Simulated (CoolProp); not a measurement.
A single-stage vapour-compression cycle with the fluid: evaporating at 269.15 K (dew point), condensing at 339.15 K (bubble point), superheat 2 K, subcooling 5 K, compressor efficiency 0.75, no pressure losses. The same conditions are run with several fluids, on thermodynamics alone (safety and materials aside).

Model: reference Helmholtz-energy equation of state of each fluid (n-pentane: Thol 2019; n-perfluorobutane: Gao 2022; R1132(E): Akasaka 2024; R236FA: Pan 2012; R1234ze(E): Thol 2016; R236EA: Rui 2013), in CoolProp.

### Question
Rank n-pentane, n-perfluorobutane, R1132(E), R236FA, R1234ze(E), R236EA by cooling COP, highest first.

### Answer
n-pentane (2.16), R236EA (1.93), R1234ze(E) (1.88), R236FA (1.86), R1132(E) (1.69), n-perfluorobutane (1.09)

```json
[
 {"fluid": "n-pentane", "pressure ratio": "12.5", "discharge temperature (K)": "341.6", "refrigerating effect (kJ/kg)": "239", "volumetric capacity (kJ/m³)": "157"},
 {"fluid": "n-perfluorobutane", "pressure ratio": "8.92", "discharge temperature (K)": "339.1", "refrigerating effect (kJ/kg)": "24.7", "volumetric capacity (kJ/m³)": "255"},
 {"fluid": "R1132(E)", "pressure ratio": "5.90", "discharge temperature (K)": "379.7", "refrigerating effect (kJ/kg)": "130", "volumetric capacity (kJ/m³)": "3050"},
 {"fluid": "R236FA", "pressure ratio": "9.76", "discharge temperature (K)": "339.1", "refrigerating effect (kJ/kg)": "80.8", "volumetric capacity (kJ/m³)": "519"},
 {"fluid": "R1234ze(E)", "pressure ratio": "7.89", "discharge temperature (K)": "348.8", "refrigerating effect (kJ/kg)": "96.9", "volumetric capacity (kJ/m³)": "975"},
 {"fluid": "R236EA", "pressure ratio": "10.8", "discharge temperature (K)": "339.2", "refrigerating effect (kJ/kg)": "89.4", "volumetric capacity (kJ/m³)": "409"}
]
```

The compression ends wet for: n-perfluorobutane; R236FA; R236EA.
